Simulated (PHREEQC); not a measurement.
Make-up at 25 °C: 5.1 mmol/kgw HF, 0.24 mmol/kgw (CH3)4NF, 1.2 mmol/kgw KHF2 and 92 mmol/kgw H3PO4. Closed to the air; pH follows from the charge balance.

Equilibrium calculation in PHREEQC: ion-association model, wateq4f.dat.

Precipitation was switched off in this run.

Q: What pH, ionic strength does the model give?

A: pH 1.68; ionic strength 0.0254 mol/kgw.

Q: In which forms is P present?

A: H3PO4 73 %, H2PO4- 27 % of the P.

(CH3)4N+ isn't in the database: it is added as a free cation with an ion size of 4 Å. H3PO4, which wateq4f.dat lacks, is added to it with the constant of phreeqc.dat.
